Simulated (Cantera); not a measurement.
Feed: 1 mol c-C4F8, 1.7 mol F2, 0.85 mol H2, equilibrated at 3400 K and 1.33 mbar.

Equilibrium computed with Cantera from the NASA thermochemical tables; the gas is ideal and each condensed phase is pure. Candidate condensed phases: C, C6H6, C7H8, C8H18; 95 gas species. The feed counts by its element totals alone. Equilibrium is a limit: real reactors are often held back by kinetics, nucleation or transport.

Base state: F 0.690, C 0.140, H 0.0812, HF 0.0291, CF 0.0211, C3 0.0209, C2 0.0179, CF2 8.59e-5 (mole fractions); condensed: gas only.

Task: What changes in the equilibrium state with this change: pressure from 1.33 mbar to 0.100 bar?

Result: 
```
species   before     after
-------  -------  --------
F          0.690     0.642
HF        0.0291     0.137
CF        0.0211     0.112
C          0.140    0.0106
CF2      8.59e-5    0.0318
H         0.0812   0.00547
C3        0.0209    0.0518
C2        0.0179   0.00777
CF3      2.13e-9   5.49e-5
C2F2     1.69e-8   3.56e-5
C2HF     1.30e-7   1.99e-5
C5       1.84e-5   0.00148
C4       2.51e-5  0.000354
```

Task: What changes in the equilibrium state with this change: temperature from 3400 K to 925 K?

Result: 
| species | before | after |
|---|---|---|
| CF4 | <1e-9 | 0.588 |
| HF | 0.0291 | 0.412 |
| F | 0.690 | <1e-9 |
| C | 0.140 | <1e-9 |
| H | 0.0812 | <1e-9 |
| CF | 0.0211 | <1e-9 |
| C3 | 0.0209 | <1e-9 |
| C2 | 0.0179 | <1e-9 |
| CF2 | 8.59e-5 | <1e-9 |
| C2H | 6.55e-5 | <1e-9 |
| H2 | 4.02e-5 | <1e-9 |
| C4 | 2.51e-5 | <1e-9 |
| C(graphite), mol | 0 | 1.57 |
Gases not in the tables: C2F6 and larger saturated fluorocarbons.

Task: What changes in the equilibrium state with this change: pressure from 1.33 mbar to 0.110 bar?

Result: 
```
species   before    after
-------  -------  -------
F          0.690    0.637
HF        0.0291    0.138
CF        0.0211    0.114
C          0.140  0.00991
CF2      8.59e-5   0.0354
H         0.0812  0.00506
C3        0.0209   0.0509
C2        0.0179  0.00744
CF3      2.13e-9  6.66e-5
C2F2     1.69e-8  4.07e-5
C2HF     1.30e-7  2.11e-5
```
